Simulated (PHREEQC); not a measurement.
PHREEQC input (ion-association model, phreeqc.dat):

```
SOLUTION 1
  temp 20
  units mmol/kgw
  pH 7 charge
  Cl 17.05
  Na 13
END
```

Output (species under 1e-10 mol/kgw left out):

```
Initial solution 1.

-----------------------------Solution composition------------------------------

	Elements           Molality       Moles

	Cl                1.705e-02   1.705e-02
	Na                1.300e-02   1.300e-02

----------------------------Description of solution----------------------------

                                       pH  =   2.440      Charge balance
                                       pe  =   4.000
    Specific Conductance (µS/cm,  20°C)  = 2737
                        Density (g/cm³)  =   0.99882
                               Volume (L)  =   1.00209
                        Activity of water  =   0.999
                 Ionic strength (mol/kgw)  =   1.705e-02
                       Mass of water (kg)  =   1.000e+00
                 Total alkalinity (eq/kg)  =  -4.050e-03
                       Temperature (°C)  =  20.00
                  Electrical balance (eq)  =   6.554e-12
 Percent error, 100*(Cat-|An|)/(Cat+|An|)  =   0.00
                               Iterations  =   8
                                  Total H  = 1.110165e+02
                                  Total O  = 5.550622e+01

----------------------------Distribution of species----------------------------

                                               Log       Log       Log    mole V
   Species          Molality    Activity  Molality  Activity     Gamma  cm³/mol

   H+              4.050e-03   3.629e-03    -2.393    -2.440    -0.048      0.00
   H2O             5.551e+01   9.994e-01     1.744    -0.000     0.000     18.05
Cl            1.705e-02
   Cl-             1.705e-02   1.496e-02    -1.768    -1.825    -0.057     18.00
Na            1.300e-02
   Na+             1.300e-02   1.146e-02    -1.886    -1.941    -0.055     -1.62

------------------------------Saturation indices-------------------------------

  Phase               SI** log IAP   log K(293 K,   1 atm)

  H2(g)           -12.92    -16.01   -3.09  H2
  H2O(g)           -1.63     -0.00    1.63  H2O
  Halite           -5.33     -3.77    1.57  NaCl
  O2(g)           -59.15    -62.00   -2.85  O2

**For a gas, SI = log10(fugacity). Fugacity = pressure * phi / 1 atm.
  For ideal gases, phi = 1.
```

This is a speciation only: nothing precipitates in the calculation. Rows of some solids may be left out of the saturation table. The pe isn't typed and stays at its default of 4, so the indices of metals, sulfur and redox gases mean little.
